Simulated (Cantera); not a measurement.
Input (Python, Cantera):

```python
import numpy as np
import cantera as ct

gas = ct.Solution("gri30.yaml")
gas.TPX = 923, 101325, {'C2H4': 0.0083, 'O2': 0.049, 'N2': 1}
inlet = ct.Reservoir(gas, clone=True)

reactor = ct.IdealGasConstPressureReactor(gas, energy="off", clone=False)
exhaust = ct.Reservoir(gas, clone=True)
tau = [1.8, 0.37, 0.076, 0.015, 0.0031, 0.00063, 0.00013][0]
for a, b in ((inlet, reactor), (reactor, exhaust)):
    ct.MassFlowController(a, b, mdot=lambda t: reactor.mass / tau)
net = ct.ReactorNet([reactor])
show = ['C2H4', 'O2', 'C2H6', 'H', 'NO', 'NO2']

rows = []
print(f"{'tau/s':>10s}{'T/K':>9s}" + "".join(f"{s:>11s}" for s in show))
for tau in [1.8, 0.37, 0.076, 0.015, 0.0031, 0.00063, 0.00013]:
    net.initial_time = 0.0
    net.advance(30 * tau)
    before = gas.X
    net.advance(40 * tau)
    drift = np.max(np.abs(gas.X - before) / (gas.X + 1e-9))
    rows.append([gas.T, *gas[show].X, drift])
    print(f"{tau:10.3e}{gas.T:9.1f}" + "".join(f"{x:11.3e}" for x in gas[show].X))
```

Output:

```
     tau/s      T/K       C2H4         O2       C2H6          H         NO        NO2
 1.800e+00    923.0  8.917e-04  2.883e-02  3.743e-07  9.830e-08  1.307e-12  4.940e-12
 3.700e-01    923.0  2.743e-03  3.522e-02  8.068e-07  1.237e-07  1.954e-13  1.061e-12
 7.600e-02    923.0  5.921e-03  4.265e-02  7.387e-07  9.145e-08  1.481e-14  1.304e-13
 1.500e-02    923.0  7.691e-03  4.607e-02  1.321e-07  3.549e-08  5.170e-16  3.081e-15
 3.100e-03    923.0  7.850e-03  4.634e-02 -6.907e-19  5.892e-19 -4.289e-28 -4.236e-27
 6.300e-04    923.0  7.850e-03  4.634e-02  2.609e-23  5.471e-19  2.262e-31  1.600e-31
 1.300e-04    923.0  7.850e-03  4.634e-02 -5.823e-29  4.657e-19  3.584e-32 -3.617e-37
```

Cantera simulation using GRI-Mech 3.0 (53 species, 325 reactions); the numbers are that mechanism's predictions, not measurements. GRI-Mech 3.0 was tuned for natural gas; its chemistry of ethylene as a main component is partial and can be far from experiment. The temperature is held fixed by assumption; the heat of reaction is taken as removed at once.
